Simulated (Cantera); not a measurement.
Mixture: 10.6 % C2H4, 18.7 % O2, 70.6 % N2, equivalence ratio 1.7, at 10.0 bar, adiabatic and at constant pressure. Ignition delay is the time to a rise of 400 K.

Model: GRI-Mech 3.0 (53 species, 325 reactions), integrated in Cantera. GRI-Mech 3.0 was tuned for natural gas; its chemistry of ethylene as a main component is partial and can be far from experiment.

Q: Predict: delay at 1125 K; delay at 1225 K; delay at 1325 K; delay at 1425 K; delay at 1525 K; apparent activation energy between 1475 and 1575 K.

A: 
```json
{
 "delay at 1125 K": "5.85 ms",
 "delay at 1225 K": "0.507 ms",
 "delay at 1325 K": "55.6 µs",
 "delay at 1425 K": "10.6 µs",
 "delay at 1525 K": "4.16 µs",
 "apparent activation energy between 1475 and 1575 K": "140 kJ/mol"
}
```
